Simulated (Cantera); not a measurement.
**Dilute partial oxidation**

A perfectly stirred reactor is fed with 1.73 % C2H4, 2.30 % O2, 96.0 % N2, at 5.00 bar; it is held at 1400 K, and followed from long to short residence time.

Model: GRI-Mech 3.0 (53 species, 325 reactions), integrated in Cantera. GRI-Mech 3.0 was tuned for natural gas; its chemistry of ethylene as a main component is partial and can be far from experiment. The temperature is held fixed by assumption; the heat of reaction is taken as removed at once.

```json
[
 {"τ (s)": "17", "x C2H4": "0.000215", "x O2": "6.99e-5", "x HO2": "8.05e-9", "x CH2CO": "5.52e-6", "x CH3": "1.86e-6"},
 {"τ (s)": "7.0", "x C2H4": "0.000246", "x O2": "0.000118", "x HO2": "1.80e-8", "x CH2CO": "1.03e-5", "x CH3": "2.57e-6"},
 {"τ (s)": "2.9", "x C2H4": "0.000293", "x O2": "0.000189", "x HO2": "3.85e-8", "x CH2CO": "1.81e-5", "x CH3": "3.56e-6"},
 {"τ (s)": "1.2", "x C2H4": "0.000361", "x O2": "0.000292", "x HO2": "7.97e-8", "x CH2CO": "2.95e-5", "x CH3": "4.97e-6"},
 {"τ (s)": "0.50", "x C2H4": "0.000457", "x O2": "0.000436", "x HO2": "1.58e-7", "x CH2CO": "4.50e-5", "x CH3": "6.96e-6"},
 {"τ (s)": "0.21", "x C2H4": "0.000592", "x O2": "0.000637", "x HO2": "2.98e-7", "x CH2CO": "6.46e-5", "x CH3": "9.77e-6"},
 {"τ (s)": "0.086", "x C2H4": "0.000788", "x O2": "0.000926", "x HO2": "5.54e-7", "x CH2CO": "8.99e-5", "x CH3": "1.39e-5"},
 {"τ (s)": "0.035", "x C2H4": "0.00107", "x O2": "0.00134", "x HO2": "1.00e-6", "x CH2CO": "0.000123", "x CH3": "2.01e-5"},
 {"τ (s)": "0.015", "x C2H4": "0.00144", "x O2": "0.00189", "x HO2": "1.72e-6", "x CH2CO": "0.000166", "x CH3": "2.86e-5"},
 {"τ (s)": "0.0061", "x C2H4": "0.00199", "x O2": "0.00273", "x HO2": "3.03e-6", "x CH2CO": "0.000232", "x CH3": "4.16e-5"},
 {"τ (s)": "0.0025", "x C2H4": "0.00273", "x O2": "0.00392", "x HO2": "5.37e-6", "x CH2CO": "0.000331", "x CH3": "6.01e-5"}
]
```
x: mole fraction; the columns are a selection and need not sum to one.
